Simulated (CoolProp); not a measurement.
CHF3 (R23) at 298.15 K and 1.89 MPa is compressed adiabatically to 10.1 MPa with isentropic efficiency 0.8. Each further row changes one setting.

Model: reference Helmholtz-energy equation of state, Penoncello 2003, in CoolProp.

| case | work (kJ/kg) | final temperature (K) | final density (kg/m³) |
|---|---|---|---|
| as stated | 69.2 | 417.4 | 255 |
| efficiency 1 | 55.3 | 406.2 | 272 |
| efficiency 0.65 | 85.1 | 430.6 | 239 |
